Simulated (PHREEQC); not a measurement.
**Metal-bearing waste water: speciation**

A solution holds 0.04 mol FeCl3, 5.1e-05 mol NaH2PO4 and 4.4e-05 mol Na2SO4 per kg of water, at 25 °C. Closed to the air; pH follows from the charge balance.

Computed with PHREEQC (ion-association model, wateq4f.dat).

Each row changes one thing in this solution. This is a speciation only: nothing precipitates in the calculation.

| case | pH | ionic strength (mol/kgw) | SO4-2 (mol/kgw) | HSO4- (mol/kgw) | NaSO4- (mol/kgw) | SI of Mirabilite (Na2SO4:10H2O) |
|---|---|---|---|---|---|---|
| as made | 2.00 | 0.185 | 4.50e-6 | 1.79e-6 | 9.41e-10 | -12.73 |
| 0.029 mol/kgw CO2 added | 2.00 | 0.185 | 4.50e-6 | 1.79e-6 | 9.41e-10 | -12.73 |
| FeCl3 replaced by NaCl at the same molality | 5.67 | (withheld) | 4.01e-5 | 4.90e-9 | 3.93e-6 | -6.55 |
| FeCl3 left out | 5.75 | 0.000187 | 4.40e-5 | 7.21e-9 | (withheld) | -11.00 |
| Na2SO4 from 4.4e-05 to 0.00044 mol/kgw | 2.00 | 0.184 | 4.54e-5 | (withheld) | 6.36e-8 | -10.08 |
| temperature from 25 to 80 °C | 1.79 | 0.170 | 4.61e-6 | 1.14e-5 | 1.17e-9 | -14.95 |
| NaH2PO4 replaced by NaBF4 at the same molality | 2.00 | 0.184 | 4.51e-6 | (withheld) | 9.42e-10 | -12.73 |
| NaH2PO4 from 5.1e-05 to 5.1e-06 mol/kgw | 2.00 | 0.185 | 4.50e-6 | 1.79e-6 | 6.29e-10 | -13.08 |
| FeCl3 replaced by CaCl2 at the same molality | (withheld) | 0.120 | 2.19e-5 | 3.68e-9 | 5.31e-9 | -11.95 |

Question: Some entries are withheld; supply them.

Answer: 
- FeCl3 replaced by NaCl at the same molality, ionic strength (mol/kgw): 0.0402
- FeCl3 left out, NaSO4- (mol/kgw): 2.88e-8
- Na2SO4 from 4.4e-05 to 0.00044 mol/kgw, HSO4- (mol/kgw): 1.79e-5
- NaH2PO4 replaced by NaBF4 at the same molality, HSO4- (mol/kgw): 1.80e-6
- FeCl3 replaced by CaCl2 at the same molality, pH: 5.42

Species that the database lacks are ignored. Some of these states are supersaturated (in Strengite, Hematite (slow to form), Goethite (slow to form), for instance). H3PO4, which wateq4f.dat lacks, is added to it with the constant of phreeqc.dat. At this temperature some constants are extrapolated from 25 °C, and those without enthalpy data are left unchanged.
